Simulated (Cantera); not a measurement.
**SF6 + O2 (abatement and gas-phase synthesis)**

A closed system holds: 1 mol SF6, 3.1 mol O2, held at 27.0 Pa.

Cantera equilibrium calculation (NASA polynomials, part measured and part estimated; ideal gas, pure solids and liquids). Candidate condensed phases: S; 25 gas species. The tables' values for SOF2, SF3 are old estimates; treat these amounts as uncertain. Rates play no part.

From 1073 K to 1373 K nothing is condensed.

```tsv
T (K)	x O2	x F	x SF6	x SO2F2	x SOF2	x SO2	x SF4
1073	0.675	0.0997	0.201	0.0249	9.58e-6	2.08e-8	6.42e-5
1098	0.638	0.144	0.181	0.0361	2.46e-5	7.05e-8	0.000135
1123	0.591	0.202	0.156	0.0505	6.03e-5	2.29e-7	0.000267
1148	0.532	0.274	0.125	0.0682	0.000141	7.24e-7	0.000496
1173	0.466	0.355	0.0896	0.0880	0.000314	2.24e-6	0.000846
1198	0.400	0.436	0.0542	0.108	0.000654	6.88e-6	0.00128
1223	0.346	0.502	0.0252	0.124	0.00125	2.13e-5	0.00160
1248	0.315	0.541	0.00848	0.132	0.00213	6.71e-5	0.00157
1273	0.303	0.555	0.00226	0.135	0.00332	0.000210	0.00128
1298	0.299	0.560	0.000559	0.134	0.00488	0.000638	0.000960
1323	0.298	0.562	0.000140	0.130	0.00692	0.00184	0.000706
1348	0.297	0.564	3.62e-5	0.124	0.00943	0.00494	0.000513
1373	0.293	0.570	9.61e-6	0.112	0.0121	0.0120	0.000365
```
x: gas mole fraction; nothing condenses.
